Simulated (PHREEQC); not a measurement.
Part of a PHREEQC output (ion-association model, wateq4f.dat) (species under 1e-09 mol/kgw left out):

```
Initial solution 1.

-----------------------------Solution composition------------------------------

	Elements           Molality       Moles

	Al                3.400e-03   3.400e-03
	Cl                2.684e-02   2.684e-02
	Cu(2)             1.300e-02   1.300e-02
	Na                9.600e-02   9.600e-02
	S(6)              5.310e-02   5.310e-02

----------------------------Description of solution----------------------------

                                       pH  =   3.499      Charge balance
                                       pe  =   4.000
                        Activity of water  =   0.997
                 Ionic strength (mol/kgw)  =   1.540e-01
                       Mass of water (kg)  =   1.000e+00
                 Total alkalinity (eq/kg)  =  -8.400e-04
                       Temperature (°C)  =  20.00
                  Electrical balance (eq)  =   6.580e-12
 Percent error, 100*(Cat-|An|)/(Cat+|An|)  =   0.00
                               Iterations  =  12
                                  Total H  = 1.110133e+02
                                  Total O  = 5.571862e+01

----------------------------Distribution of species----------------------------

                                               Log       Log       Log    mole V
   Species          Molality    Activity  Molality  Activity     Gamma  cm³/mol

   H+              3.922e-04   3.173e-04    -3.407    -3.499    -0.092      0.00
   H2O             5.551e+01   9.970e-01     1.744    -0.001     0.000     18.05
Al            3.400e-03
   AlSO4+          2.241e-03   1.678e-03    -2.650    -2.775    -0.126     (0)
   Al(SO4)2-       8.427e-04   6.309e-04    -3.074    -3.200    -0.126     (0)
   Al+3            3.132e-04   4.653e-05    -3.504    -4.332    -0.828     (0)
   AlOH+2          3.075e-06   1.045e-06    -5.512    -5.981    -0.469     (0)
   AlHSO4+2        1.358e-07   4.531e-08    -6.867    -7.344    -0.477     (0)
   Al(OH)2+        2.151e-08   1.642e-08    -7.667    -7.785    -0.117     (0)
Cl            2.684e-02
   Cl-             2.670e-02   1.958e-02    -1.574    -1.708    -0.135     (0)
   CuCl+           1.395e-04   1.031e-04    -3.855    -3.987    -0.131     (0)
   CuCl2           9.910e-07   1.027e-06    -6.004    -5.989     0.015     (0)
Cu(2)         1.300e-02
   Cu+2            7.044e-03   2.510e-03    -2.152    -2.600    -0.448     (0)
   CuSO4           5.815e-03   6.025e-03    -2.235    -2.220     0.015     (0)
   CuCl+           1.395e-04   1.031e-04    -3.855    -3.987    -0.131     (0)
   CuCl2           9.910e-07   1.027e-06    -6.004    -5.989     0.015     (0)
   CuOH+           1.067e-07   7.887e-08    -6.972    -7.103    -0.131     (0)
   Cu2(OH)2+2      4.924e-09   1.643e-09    -8.308    -8.784    -0.477     (0)
Na            9.600e-02
   Na+             9.067e-02   6.886e-02    -1.043    -1.162    -0.120     (0)
   NaSO4-          5.329e-03   4.069e-03    -2.273    -2.391    -0.117     (0)
S(6)          5.310e-02
   SO4-2           3.758e-02   1.218e-02    -1.425    -1.914    -0.489     (0)
   CuSO4           5.815e-03   6.025e-03    -2.235    -2.220     0.015     (0)
   NaSO4-          5.329e-03   4.069e-03    -2.273    -2.391    -0.117     (0)
   AlSO4+          2.241e-03   1.678e-03    -2.650    -2.775    -0.126     (0)
   Al(SO4)2-       8.427e-04   6.309e-04    -3.074    -3.200    -0.126     (0)
   HSO4-           4.509e-04   3.376e-04    -3.346    -3.472    -0.126     (0)
   AlHSO4+2        1.358e-07   4.531e-08    -6.867    -7.344    -0.477     (0)

------------------------------Saturation indices-------------------------------

  Phase               SI** log IAP   log K(293 K,   1 atm)

  Al(OH)3(a)       -4.97      6.16   11.13  Al(OH)3
  Antlerite        -4.02      4.27    8.29  Cu3(OH)4SO4
  Atacamite        -3.99      3.58    7.57  Cu2(OH)3Cl
  Basaluminite     -6.97     15.73   22.70  Al4(OH)10SO4
  Boehmite         -2.78      6.16    8.94  AlOOH
  Brochantite      -6.67      8.67   15.34  Cu4(OH)6SO4
  Chalcanthite     -1.86     -4.52   -2.66  CuSO4:5H2O
  Cu(OH)2          -4.44      4.39    8.83  Cu(OH)2
  CuOCuSO4        -12.09     -0.12   11.97  CuO:CuSO4
  CuSO4            -7.75     -4.51    3.24  CuSO4
  Diaspore         -1.03      6.16    7.19  AlOOH
  Gibbsite         -2.24      6.16    8.40  Al(OH)3
  H2(g)           -15.00    -18.13   -3.13  H2
  H2O(g)           -1.64     -0.00    1.64  H2O
  Halite           -4.44     -2.87    1.57  NaCl
  Jurbanite         0.48     -2.75   -3.23  AlOHSO4
  Langite          -8.62      8.67   17.29  Cu4(OH)6SO4:H2O
  Melanothallite   -9.90     -6.02    3.88  CuCl2
  Mirabilite       -2.90     -4.25   -1.35  Na2SO4:10H2O
  O2(g)           -54.92    -57.77   -2.85  O2
  Tenorite         -3.42      4.40    7.81  CuO
  Thenardite       -4.07     -4.24   -0.17  Na2SO4

**For a gas, SI = log10(fugacity). Fugacity = pressure * phi / 1 atm.
  For ideal gases, phi = 1.
```

Task: What share of the S does its main species hold, and what mean charge does dissolved S carry?

Result: SO4-2 holds 71 % of the S; over all its species the charge per S is -1.50.

No solid was allowed to form. Rows of some solids may be left out of the saturation table. The pe isn't typed and stays at its default of 4, so the indices of metals, sulfur and redox gases mean little.
